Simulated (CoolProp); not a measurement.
A single-stage vapour-compression cycle with the fluid: evaporating at 237.15 K (dew point), condensing at 263.15 K (bubble point), superheat 5 K, subcooling 2 K, compressor efficiency 0.6, no pressure losses. The same conditions are run with several fluids, on thermodynamics alone (safety and materials aside).

The numbers come from the reference Helmholtz-energy equation of state of each fluid (R1336mzz(E): Akasaka 2023; hydrogen sulfide: Lemmon 2006; R13: Platzer 1990; R115: Lemmon 2016; R1234yf: Lemmon 2022; sulfur dioxide: Gao 2016) in CoolProp. The equations of Platzer and Polt are older, rougher fits.

| fluid | cooling COP | pressure ratio | discharge temperature (K) | refrigerating effect (kJ/kg) | volumetric capacity (kJ/m³) |
|---|---|---|---|---|---|
| R1336mzz(E) | ? | ? | 282.0 | 150 | ? |
| hydrogen sulfide | 4.87 | ? | 340.7 | 473 | 2530 |
| R13 | ? | 2.19 | 287.3 | 101 | 4210 |
| R115 | 4.90 | 2.72 | ? | 104 | 976 |
| R1234yf | ? | 2.95 | 283.5 | 159 | 701 |
| sulfur dioxide | 4.86 | 3.72 | 367.7 | ? | 335 |

**Question.** Some entries are withheld; supply them.

**Answer.** 
- R1336mzz(E), cooling COP: 5.01
- R1336mzz(E), pressure ratio: 4.11
- R1336mzz(E), volumetric capacity (kJ/m³): 138
- hydrogen sulfide, pressure ratio: 2.52
- R13, cooling COP: 4.54
- R115, discharge temperature (K): 277.4
- R1234yf, cooling COP: 4.98
- sulfur dioxide, refrigerating effect (kJ/kg): 382
